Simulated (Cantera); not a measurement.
Stirred combustor or abatement burner

A perfectly stirred reactor is fed with C2H4 : O2 : N2 = 1 : 4.05 : 15.2 (molar parts), at 330 Torr; it is adiabatic with a 475 K inlet, and is followed from long to short residence time, starting on the burning branch (τ in s: 0.039, 0.015, 0.0057, 0.0022, 0.00085, 0.00033, 0.00013, 4.8e-05, 1.9e-05).

Cantera simulation using GRI-Mech 3.0 (53 species, 325 reactions); the numbers are that mechanism's predictions, not measurements. GRI-Mech 3.0 was tuned for natural gas; its chemistry of ethylene as a main component is partial and can be far from experiment.

```
τ (s)    T (K)    x C2H4    x O2    x C2H6    x HO2   x C2H2    x CH3
-------  -----  --------  ------  --------  -------  -------  -------
0.039     2118   4.21e-6  0.0537    <1e-12  1.71e-6  1.72e-6  5.32e-7
0.015     2067   7.91e-6  0.0552  1.94e-12  2.29e-6  2.55e-6  1.06e-6
0.0057    1998   1.53e-5  0.0571  6.88e-12  3.45e-6  3.97e-6  2.13e-6
0.0022    1918   3.14e-5  0.0592  2.77e-11  5.27e-6  6.69e-6  4.38e-6
0.00085   1834   7.06e-5  0.0618  1.41e-10  8.03e-6  1.27e-5  9.55e-6
0.00033   1747  0.000182  0.0661  9.84e-10  1.33e-5  2.85e-5  2.31e-5
0.00013   1648  0.000622  0.0759   1.47e-8  3.18e-5  8.78e-5  7.08e-5
4.8e-5     475    0.0494   0.200    <1e-12   <1e-12   <1e-12   <1e-12
1.9e-5     475    0.0494   0.200    <1e-12   <1e-12   <1e-12   <1e-12
```
x: mole fraction; the columns are a selection and need not sum to one.
